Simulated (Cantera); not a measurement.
Standard-state values (1 bar) from the NASA 1993 polynomials, evaluated with Cantera. Values are per mole of reaction as written; species without (g) are pure solids or liquids, kept so even where they would boil at 1 bar.

4 K(g) + 2 H2(g) + 2 SF4(g) = S2(g) + 4 KHF2

```
T (K)  ΔH° (kJ)  ΔS° (J/K)  ΔG° (kJ)  log10 K  condensed phases
-----  --------  ---------  --------  -------  ----------------
300         [?]        [?]       [?]      [?]           KHF2(s)
573     -2332.7     -660.0   -1954.5   178.17           KHF2(l)
773     -2309.9     -625.8   -1826.2   123.40           KHF2(l)
973         [?]        [?]       [?]      [?]           KHF2(l)
1173    -2267.8     -581.8   -1585.4    70.60           KHF2(l)
1373    -2247.8     -566.0   -1470.7    55.95           KHF2(l)
1573    -2228.3     -552.8   -1358.8    45.12           KHF2(l)
1773    -2209.3     -541.4   -1249.4    36.81           KHF2(l)
1973    -2190.6     -531.4   -1142.2    30.24           KHF2(l)
2173    -2172.3     -522.5   -1036.8    24.92           KHF2(l)
2373    -2154.4     -514.7    -933.1    20.54           KHF2(l)
2573        [?]        [?]       [?]      [?]           KHF2(l)
```

### Question
Fill in the missing entries.

### Answer

- 300, ΔH° (kJ): -2426.3
- 300, ΔS° (J/K): -857.0
- 300, ΔG° (kJ): -2169.2
- 300, log10 K: 377.69
- 973, ΔH° (kJ): -2288.5
- 973, ΔS° (J/K): -601.1
- 973, ΔG° (kJ): -1703.6
- 973, log10 K: 91.45
- 2573, ΔH° (kJ): -2136.9
- 2573, ΔS° (J/K): -507.6
- 2573, ΔG° (kJ): -830.9
- 2573, log10 K: 16.87
